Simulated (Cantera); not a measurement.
Feed: 1 mol Al(CH3)3, 1.2 mol O2, a varied amount of N2, equilibrated at 69.0 Pa.

Method: chemical equilibrium by Gibbs-energy minimisation in Cantera with the NASA 1993 tables (ideal gas, pure condensed phases). Candidate condensed phases: Al, AlN, Al2O3, C, C6H6, C7H8, C8H18, H2O; 148 gas species. The feed counts by its element totals alone. Mutual solubility and eutectic melting of coexisting phases are not modelled. Condensed phases not in the tables: aluminium oxynitride. Rates play no part.

Stable condensed phases, one row left out:

```
T in K \ n(N2) in mol
          24  30  36  44  53  65  79  95 120 140 170
   2223    A   A   A   A   A   A   A   A   B   B   B
   2123    A   A   A   A   A   A   A   A   A   A   A
   2023    A   A   A   A   A   A   A   A   A   A   A
   1923    A   A   A   A   A   A   A   A   A   A   A
   1823    A   A   A   A   A   A   A   A   A   A   A
   1723    C   C   C   C   C   C   C   C   C   C   C
   1623    C   C   C   C   C   C   C   C   C   C   C
   1523    C   C   C   C   C   C   C   C   C   C   C
   1423    C   C   C   C   C   C   C   C   C   C   C
   1223    D   E   E   E   E   E   E   C   C   C   C
   1123    D   D   D   D   D   D   D   D   D   D   D
   1023    D   D   D   D   D   D   D   D   D   D   D
```

A: C; B: gas only; C: AlN + C; D: Al2O3 + C; E: AlN + Al2O3 + C.

Q: Give the row for 1323 K.

A: 24: AlN + C; 30: AlN + C; 36: AlN + C; 44: AlN + C; 53: AlN + C; 65: AlN + C; 79: AlN + C; 95: AlN + C; 120: AlN + C; 140: AlN + C; 170: AlN + C.
